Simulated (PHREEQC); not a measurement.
PHREEQC input (Pitzer model, pitzer.dat):

```
SOLUTION 1
  temp 25
  units mol/kgw
  pH 7 charge
  S(6) 0.43
  Cl 0.87
  K 1.55
  Br 0.68
END
```

Output:

```
Initial solution 1.

-----------------------------Solution composition------------------------------

	Elements           Molality       Moles

	Br                6.800e-01   6.800e-01
	Cl                8.700e-01   8.700e-01
	K                 1.550e+00   1.550e+00
	S(6)              4.300e-01   4.300e-01

----------------------------Description of solution----------------------------

                                       pH  =   0.204      Charge balance
                                       pe  =   4.000
    Specific Conductance (µS/cm,  25°C)  = 227776
                        Density (g/cm³)  =   1.11094
                               Volume (L)  =   1.06932
                        Activity of water  =   0.932
                 Ionic strength (mol/kgw)  =   2.176e+00
                       Mass of water (kg)  =   1.000e+00
                 Total alkalinity (eq/kg)  =  -8.600e-01
                       Temperature (°C)  =  25.00
                  Electrical balance (eq)  =  -9.351e-11
 Percent error, 100*(Cat-|An|)/(Cat+|An|)  =  -0.00
                               Iterations  =  20
                         Gamma iterations  =   5
                      Osmotic coefficient  =   0.95644
                         Density of water  =   0.99704
                                  Total H  = 1.118724e+02
                                  Total O  = 5.722622e+01

----------------------------Distribution of species----------------------------

                                                    MacInnes  MacInnes
                                MacInnes       Log       Log       Log    mole V
   Species          Molality    Activity  Molality  Activity     Gamma  cm³/mol

   H+              5.281e-01   6.249e-01    -0.277    -0.204     0.073      0.00
   OH-             2.981e-14   1.510e-14   -13.526   -13.821    -0.295     -0.38
   H2O             5.551e+01   9.325e-01     1.744    -0.030     0.000     18.07
Br            6.800e-01
   Br-             6.800e-01   4.104e-01    -0.167    -0.387    -0.219     25.75
Cl            8.700e-01
   Cl-             8.700e-01   4.975e-01    -0.060    -0.303    -0.243     19.34
K             1.550e+00
   K+              1.550e+00   9.541e-01     0.190    -0.020    -0.211     10.42
S(6)          4.300e-01
   HSO4-           3.319e-01   1.677e-01    -0.479    -0.775    -0.296     41.45
   SO4-2           9.815e-02   2.817e-03    -1.008    -2.550    -1.542     21.59

------------------------------Saturation indices-------------------------------

  Phase               SI** log IAP   log K(298 K,   1 atm)

  Arcanite         -0.71     -2.59   -1.88  K2SO4
  H2O(g)           -1.53     -0.03    1.50  H2O
  Misenite         -8.43    -19.24  -10.81  K8H6(SO4)7
  Sylvite          -1.22     -0.32    0.90  KCl

**For a gas, SI = log10(fugacity). Fugacity = pressure * phi / 1 atm.
  For ideal gases, phi = 1.
```

This is a speciation only: nothing precipitates in the calculation. In brines, pH and single-ion activities rest on the MacInnes convention. Rows of some solids may be left out of the saturation table. The pe isn't typed and stays at its default of 4, so the indices of metals, sulfur and redox gases mean little.
